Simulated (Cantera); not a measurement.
A perfectly stirred reactor is fed with 0.305 % C₂H₄, 1.91 % O₂, 95.3 % N₂, 2.48 % H₂, at 5.00 bar; it is held at 1175 K, and followed from long to short residence time.

Computed with Cantera and GRI-Mech 3.0 (53 species, 325 reactions). GRI-Mech 3.0 was tuned for natural gas; its chemistry of ethylene as a main component is partial and can be far from experiment. The temperature is held fixed by assumption; the heat of reaction is taken as removed at once.

One state of this run: x C₂H₄ = 0.000123; x O₂ = 0.00282; x CH₃ = 3.57e-6; x NO = 1.25e-8; x H₂O = 0.0248. x: mole fraction; the columns are a selection and need not sum to one.

Which value of τ (s) does it belong to?
A) 3.8
B) 0.089
C) 0.014
D) 0.035

D, 0.035
